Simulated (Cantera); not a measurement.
# Adiabatic ignition

An adiabatic, constant-pressure homogeneous reactor starts with C2H4 : O2 : N2 = 1 : 3 : 11.3 (molar parts), equivalence ratio 1.0, at 1700 K and 0.770 bar.

Cantera simulation using GRI-Mech 3.0 (53 species, 325 reactions); the numbers are that mechanism's predictions, not measurements. GRI-Mech 3.0 was tuned for natural gas; its chemistry of ethylene as a main component is partial and can be far from experiment.

```tsv
t (s)	T (K)	x C2H4	x O2	x C2H2	x N2O	x CH2	x CH4	x HCN
1.00e-6	1700	0.0653	0.196	1.08e-5	<1e-12	4.95e-12	1.31e-10	<1e-12
4.06e-6	1700	0.0653	0.196	4.41e-5	6.72e-12	2.48e-10	1.85e-8	<1e-12
1.65e-5	1758	0.0494	0.179	0.00224	1.04e-8	4.24e-5	0.000214	2.10e-8
6.71e-5	2649	<1e-12	0.0356	<1e-12	1.90e-7	<1e-12	<1e-12	9.59e-11
0.000273	2800	<1e-12	0.0326	<1e-12	3.75e-7	<1e-12	<1e-12	4.60e-10
0.00111	2856	<1e-12	0.0289	<1e-12	5.57e-7	<1e-12	<1e-12	1.60e-9
0.00451	2853	<1e-12	0.0275	<1e-12	6.13e-7	<1e-12	<1e-12	2.11e-9
0.0183	2853	<1e-12	0.0275	<1e-12	6.14e-7	<1e-12	<1e-12	2.12e-9
0.0745	2853	<1e-12	0.0275	<1e-12	6.14e-7	<1e-12	<1e-12	2.12e-9
0.303	2853	<1e-12	0.0275	<1e-12	6.14e-7	<1e-12	<1e-12	2.12e-9
1.23	2853	<1e-12	0.0275	<1e-12	6.14e-7	<1e-12	<1e-12	2.12e-9
5.00	2853	<1e-12	0.0275	<1e-12	6.14e-7	<1e-12	<1e-12	2.12e-9
```
x: mole fraction; the columns are a selection and need not sum to one.

```
Property                                                          Result
---------------------------------  -------------------------------------
time of steepest temperature rise                                22.3 µs
temperature at 5.00 s                                             2853 K
equilibrium temperature                                           2853 K
x(C2H4) at 5.00 s                  <1e-12 (gas-phase equilibrium <1e-12)
x(O2) at 5.00 s                    0.0275 (gas-phase equilibrium 0.0275)
x(C2H2) at 5.00 s                  <1e-12 (gas-phase equilibrium <1e-12)
```
